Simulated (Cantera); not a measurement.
What does this Cantera script print?

```python
import numpy as np
import cantera as ct

gas_names = """
    O2
""".split()
cond_names = """
    Ti3O5(a) Ti3O5(b) Ti3O5(L) Ti2O3(a) Ti2O3(b) Ti2O3(L) Ti4O7(s) Ti4O7(L)
""".split()


# ... load() reads the species with a 1 bar reference pressure and builds the phases ...
species = {s.name: s for s in load("nasa_gas.yaml", gas_names) + load("nasa_condensed.yaml", cond_names)}
# Each term lists the table entries of one substance; the one whose range holds T is used.
reactions = {
    '4 Ti3O5 = O2(g) + 6 Ti2O3':
        [(-4, ['Ti3O5(a)', 'Ti3O5(b)', 'Ti3O5(L)']), (1, ['O2']), (6, ['Ti2O3(a)', 'Ti2O3(b)', 'Ti2O3(L)'])],
    '6 Ti4O7 = 8 Ti3O5 + O2(g)':
        [(-6, ['Ti4O7(s)', 'Ti4O7(L)']), (8, ['Ti3O5(a)', 'Ti3O5(b)', 'Ti3O5(L)']), (1, ['O2'])],
}


def pick(names, T):
    return next(species[n] for n in names if species[n].thermo.min_temp <= T <= species[n].thermo.max_temp)


results = []
for label, terms in reactions.items():
    print(label)
    print("     T/K   dH/kJ  dS/(J/K)   dG/kJ   log10 K")
    for T in [300, 875, 975, 1075, 1175, 1275]:
        used = [(nu, pick(names, T)) for nu, names in terms]
        dH = sum(nu * s.thermo.h(T) for nu, s in used) / 1e6
        dS = sum(nu * s.thermo.s(T) for nu, s in used) / 1e3
        dG = dH - T * dS / 1e3
        logK = -dG * 1e6 / (ct.gas_constant * T * np.log(10))
        results.append((label, T, dH, dS, dG, logK, [s.name for _, s in used]))
        print(f"{T:8g} {dH:8.1f} {dS:8.1f} {dG:8.1f} {logK:8.2f}")
```

It prints:

```
4 Ti3O5 = O2(g) + 6 Ti2O3
     T/K   dH/kJ  dS/(J/K)   dG/kJ   log10 K
     300    711.8    152.9    666.0  -115.96
     875    705.1    110.0    608.9   -36.35
     975    713.6    119.2    597.4   -32.00
    1075    720.9    126.3    585.1   -28.43
    1175    726.8    131.6    572.2   -25.44
    1275    731.3    135.3    558.8   -22.89
6 Ti4O7 = 8 Ti3O5 + O2(g)
     T/K   dH/kJ  dS/(J/K)   dG/kJ   log10 K
     300    753.9     47.5    739.7  -128.78
     875    833.9    251.6    613.7   -36.64
     975    826.5    243.6    589.0   -31.55
    1075    820.9    238.1    564.9   -27.45
    1175    817.5    235.1    541.3   -24.06
    1275    816.5    234.2    517.8   -21.21
```

Source: NASA polynomial tables (part measured, part estimated), evaluated in Cantera. Condensed species are held in their standard states even where they would react or evaporate.
